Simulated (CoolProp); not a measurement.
The fluid at 560.83 K and 0.117 MPa flows at 0.3 m/s in a round tube of 12.7 mm bore and 15 µm roughness, fully developed (64/Re and Nu = 3.66 if laminar; Colebrook and Gnielinski if turbulent). The same conditions are run with several fluids, on thermodynamics alone (safety and materials aside).

Model: reference Helmholtz-energy equation of state of each fluid (propylene: Lemmon 2013; ethanol: Schroeder 2014; n-dodecane: Lemmon 2004; n-butane: Bücker 2006; ammonia: Gao 2020), in CoolProp.

| fluid | Reynolds number | Darcy friction factor | pressure drop (Pa/m) | heat-transfer coefficient (W/(m² K)) | mass flow (kg/h) |
|---|---|---|---|---|---|
| propylene | 258 | 0.248 | 0.929 | 14.9 | 0.145 |
| ethanol | 268 | 0.239 | 0.981 | 13.2 | 0.159 |
| n-dodecane | 1990 | 0.0322 | 0.513 | 9.13 | 0.615 |
| n-butane | 409 | 0.157 | 0.812 | 15.4 | 0.200 |
| ammonia | 80.7 | 0.793 | 1.20 | 18.1 | 0.0585 |

Transport values come from each fluid's own correlations; those of propylene are estimates that may be off by 10 % or more.
